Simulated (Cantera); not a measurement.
A freely propagating, adiabatic, planar premixed flame of 3.91 % C2H6, 20.2 % O2, 75.9 % N2, equivalence ratio 0.68, unburnt at 600 K and 0.340 bar; mixture-averaged transport, grid criteria slope 0.08 and curve 0.16, no radiation.

Detailed kinetics in Cantera: GRI-Mech 3.0 (53 species, 325 reactions). Burning velocities carry a grid error of a few per cent, more on coarse grids.

x: mole fraction of selected species; z is measured from the peak of heat release.

```tsv
z (mm)	T (K)	u (m/s)	x C2H6	x O2	x NO	x N2O	x C2H2	x CO
-2.74	600	1.19	0.0391	0.201	<1e-8	<1e-8	<1e-8	4.82e-6
-1.83	602	1.19	0.0391	0.201	<1e-8	<1e-8	___	5.09e-5
-1.37	608	1.21	0.0389	0.200	<1e-8	<1e-8	___	0.000226
-0.915	646	1.29	0.0381	0.197	1.84e-8	<1e-8	___	0.00145
-0.457	902	1.82	0.0291	0.173	2.28e-7	<1e-8	___	0.0111
-0.229	1221	2.51	0.0145	0.143	6.29e-7	1.09e-8	___	0.0255
0	1548	3.22	0.00153	0.107	1.35e-6	2.69e-8	___	0.0415
0.229	1674	3.49	1.22e-5	0.0853	2.31e-6	5.18e-8	___	0.0409
0.457	1707	3.55	1.96e-8	0.0769	3.14e-6	7.24e-8	___	0.0329
0.915	1749	3.62	<1e-8	0.0710	4.50e-6	8.73e-8	<1e-8	0.0220
1.83	1806	3.72	<1e-8	0.0675	6.84e-6	9.30e-8	<1e-8	0.0142
3.66	1875	3.84	<1e-8	0.0657	1.06e-5	1.05e-7	<1e-8	0.0106
7.32	1944	3.96	<1e-8	0.0644	1.66e-5	1.28e-7	<1e-8	0.00777
```

Question: What belongs in the gaps?

Answer: 
- -1.83, x C2H2: 1.07e-7
- -1.37, x C2H2: 5.76e-7
- -0.915, x C2H2: 4.95e-6
- -0.457, x C2H2: 5.48e-5
- -0.229, x C2H2: 0.000154
- 0, x C2H2: 0.000247
- 0.229, x C2H2: 4.33e-5
- 0.457, x C2H2: 1.36e-6
